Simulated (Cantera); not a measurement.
# Reactions in the system H-Nb-O

Source: NASA polynomial tables (part measured, part estimated), evaluated in Cantera. Values are per mole of reaction as written; species without (g) are pure solids or liquids, kept so even where they would boil at 1 bar. NbO: taken at fixed stoichiometry.

NbO + H2O(g) = Nb + 2 OH(g)

```csv
T (K),ΔH° (kJ),ΔS° (J/K),ΔG° (kJ),log10 K
725,741.9,173.2,616.3,-44.40
825,741.8,173.1,598.9,-37.92
925,741.6,172.9,581.6,-32.84
1025,741.3,172.6,564.4,-28.76
1125,740.9,172.2,547.1,-25.40
1225,740.4,171.8,529.9,-22.60
```
